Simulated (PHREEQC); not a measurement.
PHREEQC input (ion-association model, wateq4f.dat):

```
SOLUTION_MASTER_SPECIES
  Tma  Tma+  0  Tma  74.145  # tetramethylammonium, taken as a free cation
SOLUTION_SPECIES
  Tma+ = Tma+
    -log_k 0
    -gamma 4.0 0
SOLUTION 1
  temp 25
  units mol/kgw
  pH 7 charge
  Na 0.28
  Si 0.00025
  Cl 0.00014
  Tma 0.00014
SOLUTION 2
  temp 25
  units mol/kgw
  pH 7 charge
  Br 0.0048
  Cl 0.032
  Mg 0.016
END
SELECTED_OUTPUT 1
  -reset false
  -pH true
  -pe true
  -ionic_strength true
  -water true
  -totals Br Cl Mg Na Si Tma
  -molalities H+ Br- Cl- Mg+2 Na+ H4SiO4 H3SiO4- H2SiO4-2 MgOH+ O2
    OH- Tma+
  -equilibrium_phases Brucite Chalcedony Halite
PRINT
  -reset false
MIX 1
  1 1
  2 0
EQUILIBRIUM_PHASES 1
  Brucite 0 0
  Chalcedony 0 0
  Halite 0 0
  O2(g) -0.68 10
END
# ... the last block is repeated for the other 10 points of share of solution B
```

Selected output (columns that matter, 11 of 11 rows; share of solution B added in front):

```
share of solution B	pH	mu	Br	Cl	Mg	Na	Si	Tma	m_H+	m_Br-	m_Cl-	m_Mg+2	m_Na+	Brucite
0	13.282	0.28033	0	0.00014	0	0.28	0.00025	0.00014	6.6522e-14	0	0.00014	0	0.28	0
0.1	13.235	0.25229	0.00048	0.003326	2.0326e-08	0.252	0.000225	0.000126	7.3773e-14	0.00048	0.003326	7.3086e-10	0.252	0.0016
0.2	13.181	0.22425	0.00095998	0.0065119	2.2884e-08	0.224	0.0002	0.000112	8.3007e-14	0.00095998	0.0065119	9.1076e-10	0.224	0.0032
0.3	13.119	0.19621	0.00144	0.0096978	2.6288e-08	0.19599	0.000175	9.7997e-05	9.5212e-14	0.00144	0.0096978	1.1756e-09	0.19599	0.0048
0.4	13.045	0.16817	0.0019199	0.012884	3.1062e-08	0.16799	0.00014999	8.3997e-05	1.1217e-13	0.0019199	0.012884	1.5944e-09	0.16799	0.0064
0.5	12.952	0.14014	0.0023999	0.016069	3.829e-08	0.13999	0.00012499	6.9997e-05	1.3749e-13	0.0023999	0.016069	2.3282e-09	0.13999	0.008
0.6	12.831	0.1121	0.0028799	0.019255	5.0639e-08	0.11199	9.9995e-05	5.5997e-05	1.7981e-13	0.0028799	0.019255	3.8414e-09	0.11199	0.0095999
0.7	12.654	0.084065	0.0033598	0.022441	7.6949e-08	0.083995	7.4996e-05	4.1997e-05	2.6627e-13	0.0033598	0.022441	8.0399e-09	0.083995	0.0112
0.8	12.329	0.056035	0.0038397	0.025626	1.7448e-07	0.055996	4.9997e-05	2.7998e-05	5.5252e-13	0.0038397	0.025626	3.2461e-08	0.055996	0.0128
0.9	9.8542	0.03582	0.0043197	0.028812	0.0026303	0.027998	2.4998e-05	1.3999e-05	1.6133e-10	0.0043197	0.028812	0.0025891	0.027998	0.011769
1	2.3885	0.0528	0.0048	0.032	0.016	0	0	0	0.0048	0.0048	0.032	0.016	0	0
```

(CH3)4N+ isn't in the database: it is added as a free cation with an ion size of 4 Å.
